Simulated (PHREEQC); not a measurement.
Part of a PHREEQC output (ion-association model, phreeqc.dat) (species under 1e-09 mol/kgw left out):

```
Initial solution 1.

-----------------------------Solution composition------------------------------

	Elements           Molality       Moles

	N(-3)             2.640e-03   2.640e-03
	S(6)              1.320e-03   1.320e-03

----------------------------Description of solution----------------------------

                                       pH  =   6.037      Charge balance
                                       pe  =   4.000
    Specific Conductance (µS/cm,  20°C)  = 332
                        Density (g/cm³)  =   0.99831
                               Volume (L)  =   1.00187
                        Activity of water  =   1.000
                 Ionic strength (mol/kgw)  =   3.894e-03
                       Mass of water (kg)  =   1.000e+00
                 Total alkalinity (eq/kg)  =   1.196e-17
                       Temperature (°C)  =  20.00
                  Electrical balance (eq)  =   7.242e-17
 Percent error, 100*(Cat-|An|)/(Cat+|An|)  =   0.00
                               Iterations  =   5
                                  Total H  = 1.110230e+02
                                  Total O  = 5.551150e+01

----------------------------Distribution of species----------------------------

                                               Log       Log       Log    mole V
   Species          Molality    Activity  Molality  Activity     Gamma  cm³/mol

   H+              9.761e-07   9.180e-07    -6.011    -6.037    -0.027      0.00
   OH-             7.980e-09   7.457e-09    -8.098    -8.127    -0.029     -4.30
   H2O             5.551e+01   9.999e-01     1.744    -0.000     0.000     18.05
N(-3)         2.640e-03
   NH4+            2.606e-03   2.432e-03    -2.584    -2.614    -0.030     17.82
   NH4SO4-         3.310e-05   3.096e-05    -4.480    -4.509    -0.029     36.04
   NH3             1.053e-06   1.054e-06    -5.978    -5.977     0.000     24.19
S(6)          1.320e-03
   SO4-2           1.287e-03   9.882e-04    -2.890    -3.005    -0.115     13.91
   NH4SO4-         3.310e-05   3.096e-05    -4.480    -4.509    -0.029     36.04
   HSO4-           8.476e-08   7.926e-08    -7.072    -7.101    -0.029     39.94

------------------------------Saturation indices-------------------------------

  Phase               SI** log IAP   log K(293 K,   1 atm)

  H2(g)           -20.11    -23.20   -3.09  H2
  H2O(g)           -1.63     -0.00    1.63  H2O
  NH3(g)           -7.88     -5.98    1.90  NH3
  O2(g)           -44.76    -47.62   -2.85  O2

**For a gas, SI = log10(fugacity). Fugacity = pressure * phi / 1 atm.
  For ideal gases, phi = 1.
```

Task: What share of the S does its main species hold, and what mean charge does dissolved S carry?

Result: SO4-2 holds 97 % of the S; over all its species the charge per S is -1.97.

No solid was allowed to form. Rows of some solids may be left out of the saturation table. The pe isn't typed and stays at its default of 4, so the indices of metals, sulfur and redox gases mean little.
